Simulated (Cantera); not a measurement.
**Reactions in the system Cl-F-Sr**

Source: NASA polynomial tables (part measured, part estimated), evaluated in Cantera. Values are per mole of reaction as written; species without (g) are pure solids or liquids, kept so even where they would boil at 1 bar.

SrCl2 + 2 F(g) → 2 Cl(g) + SrF2

| T (K) | ΔH° (kJ) | ΔS° (J/K) | ΔG° (kJ) | log10 K | condensed phases |
|---|---|---|---|---|---|
| 773 | -306.8 | -23.9 | -288.3 | 19.48 | SrCl2(s), SrF2(s) |
| 848 | -307.5 | -24.8 | -286.5 | 17.65 | SrCl2(s), SrF2(s) |
| 923 | -308.4 | -25.8 | -284.6 | 16.10 | SrCl2(s), SrF2(s) |
| 998 | -309.7 | -27.2 | -282.6 | 14.79 | SrCl2(s), SrF2(s) |
| 1073 | -318.4 | -35.8 | -280.0 | 13.63 | SrCl2(s), SrF2(s) |
| 1148 | -336.9 | -52.0 | -277.2 | 12.61 | SrCl2(l), SrF2(s) |
| 1223 | -337.1 | -52.1 | -273.3 | 11.67 | SrCl2(l), SrF2(s) |
| 1298 | -336.5 | -51.7 | -269.4 | 10.84 | SrCl2(l), SrF2(s) |
| 1373 | -335.0 | -50.6 | -265.6 | 10.10 | SrCl2(l), SrF2(s) |
| 1448 | -332.8 | -49.0 | -261.9 | 9.45 | SrCl2(l), SrF2(s) |

SrF2 + Cl2(g) → SrCl2 + 2 F(g)

| T (K) | ΔH° (kJ) | ΔS° (J/K) | ΔG° (kJ) | log10 K | condensed phases |
|---|---|---|---|---|---|
| 773 | 553.8 | 140.1 | 445.5 | -30.10 | SrF2(s), SrCl2(s) |
| 848 | 555.0 | 141.6 | 434.9 | -26.79 | SrF2(s), SrCl2(s) |
| 923 | 556.5 | 143.3 | 424.2 | -24.01 | SrF2(s), SrCl2(s) |
| 998 | 558.4 | 145.3 | 413.4 | -21.64 | SrF2(s), SrCl2(s) |
| 1073 | 567.6 | 154.3 | 402.0 | -19.57 | SrF2(s), SrCl2(s) |
| 1148 | 586.6 | 171.0 | 390.3 | -17.76 | SrF2(s), SrCl2(l) |
| 1223 | 587.3 | 171.6 | 377.4 | -16.12 | SrF2(s), SrCl2(l) |
| 1298 | 587.1 | 171.5 | 364.6 | -14.67 | SrF2(s), SrCl2(l) |
| 1373 | 586.1 | 170.7 | 351.7 | -13.38 | SrF2(s), SrCl2(l) |
| 1448 | 584.4 | 169.5 | 339.0 | -12.23 | SrF2(s), SrCl2(l) |
